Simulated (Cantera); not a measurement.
A perfectly stirred reactor is fed with 3.03 % C2H6, 20.4 % O2, 76.6 % N2, at 1.00 bar; it is adiabatic with a 475 K inlet, and is followed from long to short residence time, starting on the burning branch (τ in s: 0.29, 0.12, 0.048, 0.02, 0.0081, 0.0033, 0.0014, 0.00056, 0.00023, 9.4e-05, 3.8e-05, 1.6e-05).

Cantera simulation using GRI-Mech 3.0 (53 species, 325 reactions); the numbers are that mechanism's predictions, not measurements.

Q: Predict: blow-out, bracketed by the residence times tried; x(C2H6) at τ = 0.290 s; x(O2) at τ = 0.290 s; x(CH3) at τ = 0.290 s; x(CH2O) at τ = 0.290 s; x(HCN) at τ = 0.290 s; x(C2H6) at τ = 1.40 ms; x(O2) at τ = 1.40 ms; x(CH3) at τ = 1.40 ms; x(CH2O) at τ = 1.40 ms; x(HCN) at τ = 1.40 ms.

A: 
- blow-out, bracketed by the residence times tried = burning at 0.560 ms, out at 0.230 ms
- x(C2H6) at τ = 0.290 s = 8.71e-7
- x(O2) at τ = 0.290 s = 0.0962
- x(CH3) at τ = 0.290 s = 2.47e-7
- x(CH2O) at τ = 0.290 s = 2.37e-7
- x(HCN) at τ = 0.290 s = 1.34e-9
- x(C2H6) at τ = 1.40 ms = 3.34e-5
- x(O2) at τ = 1.40 ms = 0.0984
- x(CH3) at τ = 1.40 ms = 1.47e-5
- x(CH2O) at τ = 1.40 ms = 1.80e-5
- x(HCN) at τ = 1.40 ms = 1.16e-8
